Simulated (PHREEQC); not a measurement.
Part of a PHREEQC output (ion-association model, wateq4f.dat) (species under 1e-09 mol/kgw left out):

```
Initial solution 1.

-----------------------------Solution composition------------------------------

	Elements           Molality       Moles

	Cl                6.600e-01   6.600e-01
	Cu(2)             2.700e-01   2.700e-01
	K                 1.100e-01   1.100e-01

----------------------------Description of solution----------------------------

                                       pH  =   2.125      Charge balance
                                       pe  =   4.000
                        Activity of water  =   0.984
                 Ionic strength (mol/kgw)  =   7.760e-01
                       Mass of water (kg)  =   1.000e+00
                 Total alkalinity (eq/kg)  =  -1.000e-02
                       Temperature (°C)  =  25.00
                  Electrical balance (eq)  =   3.612e-13
 Percent error, 100*(Cat-|An|)/(Cat+|An|)  =   0.00
                               Iterations  =   8
                                  Total H  = 1.110224e+02
                                  Total O  = 5.550622e+01

----------------------------Distribution of species----------------------------

                                               Log       Log       Log    mole V
   Species          Molality    Activity  Molality  Activity     Gamma  cm³/mol

   H+              1.000e-02   7.505e-03    -2.000    -2.125    -0.125      0.00
   H2O             5.551e+01   9.835e-01     1.744    -0.007     0.000     18.07
Cl            6.600e-01
   Cl-             5.797e-01   3.561e-01    -0.237    -0.448    -0.212     (0)
   CuCl+           6.700e-02   4.148e-02    -1.174    -1.382    -0.208     (0)
   CuCl2           6.635e-03   7.933e-03    -2.178    -2.101     0.078     (0)
   CuCl3-          1.619e-05   1.002e-05    -4.791    -4.999    -0.208     (0)
   CuCl4-2         9.708e-08   1.789e-08    -7.013    -7.747    -0.734     (0)
Cu(2)         2.700e-01
   Cu+2            1.963e-01   4.327e-02    -0.707    -1.364    -0.657     (0)
   CuCl+           6.700e-02   4.148e-02    -1.174    -1.382    -0.208     (0)
   CuCl2           6.635e-03   7.933e-03    -2.178    -2.101     0.078     (0)
   CuCl3-          1.619e-05   1.002e-05    -4.791    -4.999    -0.208     (0)
   CuCl4-2         9.708e-08   1.789e-08    -7.013    -7.747    -0.734     (0)
   CuOH+           9.160e-08   5.671e-08    -7.038    -7.246    -0.208     (0)
   Cu2(OH)2+2      4.255e-09   1.407e-09    -8.371    -8.852    -0.481     (0)
K             1.100e-01
   K+              1.100e-01   6.758e-02    -0.959    -1.170    -0.212     (0)

------------------------------Saturation indices-------------------------------

  Phase               SI** log IAP   log K(298 K,   1 atm)

  Atacamite        -4.16      3.18    7.34  Cu2(OH)3Cl
  Cu(OH)2          -5.77      2.87    8.64  Cu(OH)2
  H2(g)           -12.25    -15.40   -3.15  H2
  H2O(g)           -1.52     -0.01    1.51  H2O
  Melanothallite   -5.99     -2.26    3.73  CuCl2
  O2(g)           -58.70    -61.60   -2.89  O2
  Tenorite         -4.74      2.88    7.62  CuO

**For a gas, SI = log10(fugacity). Fugacity = pressure * phi / 1 atm.
  For ideal gases, phi = 1.
```

Q: What share of the Cu does its main species hold, and what mean charge does dissolved Cu carry?

A: Cu+2 holds 73 % of the Cu; over all its species the charge per Cu is 1.70.

This is a speciation only: nothing precipitates in the calculation. Ionic strength above about 0.7 mol/kgw puts this run outside the model's range. Rows of some solids may be left out of the saturation table. The pe isn't typed and stays at its default of 4, so the indices of metals, sulfur and redox gases mean little.
